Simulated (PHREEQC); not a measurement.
## Acid mine or pickling water: speciation

A made-up water analysis in mg/L, 54 °C, pH 2.01, pe 12:

| constituent | mg/L |
|---|---|
| Na | 137 |
| K | 127 |
| Ca | 313 |
| Mg | 142 |
| Cl | 298 |
| S(6) as SO4 | 2280 |
| Al | 9.73 |
| Sr | 0.458 |
| Zn | 16.4 |

Valence states are taken as typed.

All values are PHREEQC results (ion-association model, wateq4f.dat), not measurements.

Each row changes one thing in this solution. No solid was allowed to form.

```
case                                             ionic strength (mol/kgw)  HSO4- (mol/kgw)  SO4-2 (mol/kgw)  Ca+2 (mol/kgw)  Mg+2 (mol/kgw)  K+ (mol/kgw)  SI of Gypsum (CaSO4:2H2O)  SI of Celestite (SrSO4)
-----------------------------------------------  ------------------------  ---------------  ---------------  --------------  --------------  ------------  -------------------------  -----------------------
as made                                                            0.0550          0.00909          0.00891         0.00531         0.00326       0.00313                      -0.41                    -1.45
Sr from 0.458 to 0.229 mg/L                                        0.0550          0.00909          0.00891         0.00531         0.00326       0.00313                      -0.41                    -1.75
all concentrations times 4 at the same typed pH                     0.182           0.0268           0.0356          0.0169         0.00950        0.0119                      +0.36                    -0.67
```

Species that the database lacks are ignored. Some of these states are supersaturated (in Gypsum, for instance). Away from 25 °C the constants follow the database's enthalpies or fits; those with neither stay at their 25 °C values.
